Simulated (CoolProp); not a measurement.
A single-stage vapour-compression cycle with R1234yf: evaporating at 212.15 K (dew point), condensing at 269.15 K (bubble point), superheat 0 K, subcooling 2 K, compressor efficiency 0.6, no pressure losses. Each further row changes one setting.

Model: reference Helmholtz-energy equation of state, Lemmon 2022, in CoolProp.

```json
[
 {"case": "as stated", "cooling COP": "1.74", "pressure ratio": "13.9", "discharge temperature (K)": "308.1", "refrigerating effect (kJ/kg)": "130", "volumetric capacity (kJ/m³)": "169"},
 {"case": "evaporating temperature 217.15 K", "cooling COP": "2.01", "pressure ratio": "10.3", "discharge temperature (K)": "303.0", "refrigerating effect (kJ/kg)": "133", "volumetric capacity (kJ/m³)": "228"},
 {"case": "condensing temperature 264.15 K", "cooling COP": "1.97", "pressure ratio": "11.6", "discharge temperature (K)": "301.4", "refrigerating effect (kJ/kg)": "136", "volumetric capacity (kJ/m³)": "177"},
 {"case": "subcooling 7 K", "cooling COP": "1.83", "pressure ratio": "13.9", "discharge temperature (K)": "308.1", "refrigerating effect (kJ/kg)": "136", "volumetric capacity (kJ/m³)": "177"},
 {"case": "superheat 10 K", "cooling COP": "1.76", "pressure ratio": "13.9", "discharge temperature (K)": "319.5", "refrigerating effect (kJ/kg)": "137", "volumetric capacity (kJ/m³)": "170"},
 {"case": "compressor efficiency 0.5", "cooling COP": "1.45", "pressure ratio": "13.9", "discharge temperature (K)": "323.7", "refrigerating effect (kJ/kg)": "130", "volumetric capacity (kJ/m³)": "169"}
]
```
